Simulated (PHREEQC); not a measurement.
Dissolve 9.2 mmol/kgw NH4HF2, 0.32 mmol/kgw H2SiF6, 15 mmol/kgw H3AsO4 and 0.26 mmol/kgw HCl at 25 °C. Closed to the air; pH follows from the charge balance.

The numbers come from PHREEQC with the ion-association model, wateq4f.dat.

Problem. Give the saturation index SI = log(IAP/K) of SiO2(a) (SiO2), Quartz (SiO2), Chalcedony (SiO2), before anything precipitates. Which could form?

Solution. SiO2(a) -5.90; Quartz -4.63; Chalcedony -5.06. All of them are undersaturated. (pH 2.44.)

wateq4f.dat counts part of the HF as a dimer, H2F2, which phreeqc.dat doesn't know; its constant is uncertain. SiF6-2 is the database's only silicon fluoride.
